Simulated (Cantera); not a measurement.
Input: 1 mol acetone, 0.2 mol NH₃, 9.1 mol H₂, held at 2573.15 K and 5.70 mbar.

Cantera equilibrium calculation (NASA polynomials, part measured and part estimated; ideal gas, pure solids and liquids). Candidate condensed phases: C, C₆H₆, C₇H₈, C₈H₁₈, H₂O; 136 gas species. The feed counts by its element totals alone. Kinetics and transport are ignored.

Base state: H₂ 0.576, H 0.345, CO 0.0612, C₂H₂ (acetylene) 0.00840, HCN 0.00396, N₂ 0.00381, HNC 0.000504, C₂H 0.000421 (mole fractions); condensed: C(graphite).

Task: What changes in the equilibrium state with this change: temperature from 2573.15 K to 950 K?

Result: 
| species | before | after |
|---|---|---|
| H₂ | 0.576 | 0.918 |
| CO | 0.0612 | 0.0737 |
| N₂ | 0.00381 | 0.00742 |
| H | 0.345 | 7.06e-9 |
| C₂H₂ (acetylene) | 0.00840 | <1e-9 |
| HNC | 0.000504 | <1e-9 |
| C(graphite), mol | 1.62 | 1.99 |
